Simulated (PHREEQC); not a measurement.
**Brackish or sea water**

Synthetic water in mmol/kgw, 25 °C, pH 6.73, pe 12.9:

```tsv
constituent	mmol/kgw
Na	219
K	4.5
Ca	19.4
Mg	8.97
Cl	241
S(6)	20.6
Alkalinity (meq/kgw)	1.16
Sr	4.65
Zn	0.0852
Ba	0.02
```

Valence states are taken as typed.

Model: ion-association model, phreeqc.dat, run in PHREEQC.

This is a speciation only: nothing precipitates in the calculation.

Problem. Estimate the ionic strength.

Solution. ionic strength 0.314 mol/kgw.

Problem. In which forms is Na present?

Solution. Na+ 98 %, NaSO4- 1.5 % of the Na.

The solution is supersaturated, for example in Barite, Celestite, so a real one may precipitate; this is no full list.
